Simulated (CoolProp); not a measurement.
A single-stage vapour-compression cycle with the fluid: evaporating at 323.15 K (dew point), condensing at 383.15 K (bubble point), superheat 0 K, subcooling 8 K, compressor efficiency 0.65, no pressure losses. The same conditions are run with several fluids, on thermodynamics alone (safety and materials aside).

The numbers come from the reference Helmholtz-energy equation of state of each fluid (diethyl ether: Thol 2014; cyclopentane: Gedanitz 2015; R1224YDZ: Akasaka 2023; acetone: Lemmon 2006; n-perfluoropentane: Gao 2022; R1233zd(E): Akasaka 2022) in CoolProp.

```
fluid               cooling COP  pressure ratio  discharge temperature (K)  refrigerating effect (kJ/kg)  volumetric capacity (kJ/m³)
------------------  -----------  --------------  -------------------------  ----------------------------  ---------------------------
diethyl ether              2.66            4.79                      383.2                           212                         1070
cyclopentane               2.93            5.05                      394.5                           280                          788
R1224YDZ                   2.45            4.32                      383.1                          84.6                         1730
acetone                    3.04            5.83                      416.0                           388                          721
n-perfluoropentane         1.52            4.71                      383.2                          23.8                          575
R1233zd(E)                 2.61            4.39                      388.1                           109                         1710
```

The compression ends wet for: diethyl ether; R1224YDZ; n-perfluoropentane.
